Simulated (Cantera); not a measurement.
Cantera run:

```python
import numpy as np
import cantera as ct

gas_names = """
    Electron C C+ C- CF CF+ CF2 CF2+ CF3 CF3+ CF4 CH CH+ CHF3 CH2 CH2F2 CH3 CH3F CH4 C2 C2+ C2- C2F2
    C2F4 C2H C2HF C2H2,acetylene C2H2,vinylidene C2H3,vinyl C2H4 C2H5 C2H6 C3 C3H3,propargyl C3H4,allene
    C3H4,propyne C3H4,cyclo- C3H5,allyl C3H6,propylene C3H6,cyclo- C3H7,n-propyl C3H7,i-propyl C3H8 C4
    C4H2 C4H4,1,3-cyclo- C4H6,butadiene C4H6,2-butyne C4H6,cyclo- C4H8,1-butene C4H8,cis2-buten
    C4H8,tr2-butene C4H8,isobutene C4H8,cyclo- C4H9,n-butyl C4H9,i-butyl C4H9,s-butyl C4H9,t-butyl
    C4H10,isobutane C4H10,n-butane C5 C5H6,1,3cyclo- C5H8,cyclo- C5H10,1-pentene C5H10,cyclo-
    C5H11,pentyl C5H11,t-pentyl C5H12,n-pentane C5H12,i-pentane CH3C(CH3)2CH3 C6H2 C6H5,phenyl C6H6
    C6H10,cyclo- C6H12,1-hexene C6H12,cyclo- C6H13,n-hexyl C7H7,benzyl C7H8 C7H14,1-heptene
    C7H15,n-heptyl C7H16,n-heptane C8H8,styrene C8H10,ethylbenz C8H16,1-octene C8H17,n-octyl
    C8H18,isooctane C8H18,n-octane C9H19,n-nonyl C10H8,naphthale C10H21,n-decyl C12H9,o-bipheny
    C12H10,bipheny F F+ F- F2 H H+ H- HF H2 H2+ H2- H2F2 H3F3 H4F4 H5F5 H6F6 H7F7
""".split()
cond_names = """
    C(gr) C6H6(L) C7H8(L) C8H18(L),n-octa
""".split()


def load(file, names, dense=False):
    # The tables refer to 1 bar. Condensed volumes are neglected.
    table = {s.name: s for s in ct.Species.list_from_file(file)}
    out = []
    for n in names:
        d = dict(table[n].input_data)
        d["thermo"] = dict(d["thermo"], **{"reference-pressure": 1e5})
        if dense:
            d["equation-of-state"] = {"model": "constant-volume", "density": "1e6 g/cm^3"}
        out.append(ct.Species.from_dict(d))
    return out


gas = ct.Solution(thermo="ideal-gas", species=load("nasa_gas.yaml", gas_names))
cond = {s.name: ct.Solution(thermo="fixed-stoichiometry", species=[s], name=s.name)
        for s in load("nasa_condensed.yaml", cond_names, dense=True)}
atoms = {
    'CH2F2': {'C': 1, 'H': 2, 'F': 2},
    'F2': {'F': 2},
}
top_T = {'C(gr)': 4500}  # K; cautious upper limits of use, not melting points


def equilibrate(T, P, feed):
    n = {}
    for name, mol in feed.items():
        for a, k in atoms[name].items():
            n[a] = n.get(a, 0.0) + k * mol
    gas.TPX = T, P, n
    mass = sum(n.values()) * gas.mean_molecular_weight
    gas.equilibrate("TP")
    valid = [c for c in cond.values() if c.min_temp <= T <= top_T.get(c.name, c.max_temp)]
    mix = ct.Mixture([(gas, mass / gas.mean_molecular_weight)] + [(c, 0.0) for c in valid])
    mix.T, mix.P = T, P
    mix.equilibrate("TP", solver="vcs", rtol=1e-11, max_steps=5000)
    return mix


results = []
feed = {'CH2F2': 1, 'F2': 0.5}  # mol
P = 1333.22  # Pa
for T in [2500, 3000, 3500, 4000, 4500, 5000]:
    mix = equilibrate(T, P, feed)
    results.append((T, P, feed, dict(zip(mix.species_names, mix.species_moles))))

top = {s: max(r[3][s] / sum(r[3][g] for g in gas_names) for r in results) for s in gas_names}
cols = sorted((s for s in top if top[s] > 1e-06), key=lambda s: -top[s])[:5]
seen = [c for c in cond_names if any(r[3].get(c, 0) > 1e-12 for r in results)]
print("log10 of partial pressures in bar; condensed amounts in mol")
print(f"{'T/K':>10s}" + "".join(f"{s[:9]:>10s}" for s in cols + seen))
for T, P, feed, n in results:
    ng = sum(n[g] for g in gas_names)
    print(f"{T:10.4g}" + "".join(f"{np.log10(max(n[s] / ng * P / 1e5, 1e-99)):10.3f}" for s in cols)
          + "".join(f"{n.get(c, 0):10.4g}" for c in seen))
```

Result:

```
log10 of partial pressures in bar; condensed amounts in mol
       T/K        HF         F         H         C       CF2     C(gr)
      2500    -2.022    -2.551    -5.350    -6.779    -3.046    0.7878
      3000    -2.090    -2.406    -3.495    -4.295    -4.031    0.6129
      3500    -2.491    -2.262    -2.557    -3.124    -5.262         0
      4000    -3.353    -2.189    -2.374    -2.710    -6.724         0
      4500    -4.195    -2.178    -2.356    -2.661    -8.228         0
      5000    -4.890    -2.177    -2.353    -2.655    -9.481         0
```

Method: chemical equilibrium by Gibbs-energy minimisation in Cantera with the NASA 1993 tables (ideal gas, pure condensed phases).
